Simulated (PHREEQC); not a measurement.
## Metal-bearing waste water

Consider water at 25 °C with 0.09 mol NiSO4, 0.023 mol CaCl2, 0.17 mol H2SO4 and 0.27 mol CsOH per kg of water. Closed to the air; pH follows from the charge balance.

All values are PHREEQC results (ion-association model, wateq4f.dat), not measurements.

### Question
Give the saturation index SI = log(IAP/K) of Morenosite (NiSO4:7H2O), Gypsum (CaSO4:2H2O), before anything precipitates. Which could form?

### Answer
Morenosite -1.19; Gypsum +0.41. Supersaturated: Gypsum. (pH 1.90.)
